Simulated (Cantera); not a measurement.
What does this Cantera script print?

```python
import numpy as np
import cantera as ct

gas_names = """
    C CH CH2 CH3 CH2OH CH3O CH4 CH3OH CN CO CO2 COOH C2 C2H CHCO,ketyl C2H2,acetylene C2H2,vinylidene
    CH2CO,ketene C2H3,vinyl CH3CN CH3CO,acetyl C2H4 C2H4O,ethylen CH3CHO,ethanal CH3COOH (HCOOH)2 C2H5
    C2H6 CH3OCH3 C2H5OH CCN CNC C2N2 C2O C3 C3H3,propargyl C3H4,allene C3H4,propyne C3H4,cyclo-
    C3H5,allyl C3H6,propylene C3H6,cyclo- C3H6O C3H7,n-propyl C3H7,i-propyl C3H8 C3H8O,1propanol
    C3H8O,2propanol C3O2 C4 C4H2 C4H4,1,3-cyclo- C4H6,butadiene C4H6,2-butyne C4H6,cyclo- C4H8,1-butene
    C4H8,cis2-buten C4H8,tr2-butene C4H8,isobutene C4H8,cyclo- (CH3COOH)2 C4H9,n-butyl C4H9,i-butyl
    C4H9,s-butyl C4H9,t-butyl C4H10,isobutane C4H10,n-butane C4N2 C5 C5H6,1,3cyclo- C5H8,cyclo-
    C5H10,1-pentene C5H10,cyclo- C5H11,pentyl C5H11,t-pentyl C5H12,n-pentane C5H12,i-pentane
    CH3C(CH3)2CH3 C6H2 C6H5,phenyl C6H5O,phenoxy C6H6 C6H5OH,phenol C6H10,cyclo- C6H12,1-hexene
    C6H12,cyclo- C6H13,n-hexyl C7H7,benzyl C7H8 C7H8O,cresol C7H14,1-heptene C7H15,n-heptyl
    C7H16,n-heptane C8H8,styrene C8H10,ethylbenz C8H16,1-octene C8H17,n-octyl C8H18,isooctane
    C8H18,n-octane C9H19,n-nonyl C10H8,naphthale C10H21,n-decyl C12H9,o-bipheny C12H10,bipheny H HCN HCO
    HCCN HNC HNCO HNO HNO2 HNO3 HO2 H2 HCHO,formaldehy HCOOH H2O H2O2 N NCO NH NH2 NH3 NH2OH NO NO2 NO3
    N2 N2H2 N2H4 N2O O OH O2 O3 Ti TiO TiO2
""".split()
cond_names = """
    C(gr) C6H6(L) C7H8(L) C8H18(L),n-octa H2O(s) H2O(L) Ti(a) Ti(b) Ti(L) TiC(s) TiC(L) TiN(s) TiN(L)
    TiO(a) TiO(b) TiO(L) TiO2(ru) TiO2(L) Ti2O3(a) Ti2O3(b) Ti2O3(L) Ti3O5(a) Ti3O5(b) Ti3O5(L) Ti4O7(s)
    Ti4O7(L)
""".split()


def load(file, names, dense=False):
    # The tables refer to 1 bar. Condensed volumes are neglected.
    table = {s.name: s for s in ct.Species.list_from_file(file)}
    out = []
    for n in names:
        d = dict(table[n].input_data)
        d["thermo"] = dict(d["thermo"], **{"reference-pressure": 1e5})
        if dense:
            d["equation-of-state"] = {"model": "constant-volume", "density": "1e6 g/cm^3"}
        out.append(ct.Species.from_dict(d))
    return out


gas = ct.Solution(thermo="ideal-gas", species=load("nasa_gas.yaml", gas_names))
cond = {s.name: ct.Solution(thermo="fixed-stoichiometry", species=[s], name=s.name)
        for s in load("nasa_condensed.yaml", cond_names, dense=True)}
atoms = {
    'Ti(OiPr)4': {'Ti': 1, 'C': 12, 'H': 28, 'O': 4},
    'C3H8': {'C': 3, 'H': 8},
    'N2': {'N': 2},
}
top_T = {'C(gr)': 4500}  # K; cautious upper limits of use, not melting points


def equilibrate(T, P, feed):
    n = {}
    for name, mol in feed.items():
        for a, k in atoms[name].items():
            n[a] = n.get(a, 0.0) + k * mol
    gas.TPX = T, P, n
    mass = sum(n.values()) * gas.mean_molecular_weight
    gas.equilibrate("TP")
    valid = [c for c in cond.values() if c.min_temp <= T <= top_T.get(c.name, c.max_temp)]
    mix = ct.Mixture([(gas, mass / gas.mean_molecular_weight)] + [(c, 0.0) for c in valid])
    mix.T, mix.P = T, P
    mix.equilibrate("TP", solver="vcs", rtol=1e-11, max_steps=5000)
    return mix


results = []
feed = {'Ti(OiPr)4': 1, 'C3H8': 0.12, 'N2': 15}  # mol
T = 1275  # K
P = 110  # Pa
mix = equilibrate(T, P, feed)
results.append((T, P, feed, dict(zip(mix.species_names, mix.species_moles))))
print(gas.report(threshold=1e-05))
for i in range(1, mix.n_phases):
    print(f"{mix.phase(i).name:16s} {mix.phase_moles(i):12.5e} mol")
```

It prints:

```
       temperature   1275 K
          pressure   110 Pa
           density   0.00017225 kg/m^3
  mean mol. weight   16.6 kg/kmol
   phase of matter   gas

                          1 kg             1 kmol
                     ---------------   ---------------
          enthalpy        1.0022e+06        1.6636e+07  J
   internal energy        3.6357e+05        6.0353e+06  J
           entropy             16529        2.7438e+05  J/K
    Gibbs function       -2.0072e+07        -3.332e+08  J
 heat capacity c_p            1981.5             32892  J/K
 heat capacity c_v            1480.6             24577  J/K

                      mass frac. Y      mole frac. X     chem. pot. / RT
                     ---------------   ---------------   ---------------
                CO           0.20465           0.12128           -45.622
                 H        8.9423e-07        1.4726e-05           -12.889
               HCN        0.00011645        7.1528e-05            -31.37
                H2          0.053316             0.439           -25.778
                N2           0.74191           0.43962           -33.161
     [ +134 minor]        4.0695e-06        3.4719e-06

C(gr)             8.35757e+00 mol
Ti(b)             0.00000e+00 mol
TiC(s)            0.00000e+00 mol
TiN(s)            1.00000e+00 mol
TiO(b)            0.00000e+00 mol
TiO2(ru)          0.00000e+00 mol
Ti2O3(b)          0.00000e+00 mol
Ti3O5(b)          0.00000e+00 mol
Ti4O7(s)          0.00000e+00 mol
```

Cantera equilibrium calculation (NASA polynomials, part measured and part estimated; ideal gas, pure solids and liquids). The feed counts by its element totals alone. TiN: taken at fixed stoichiometry.
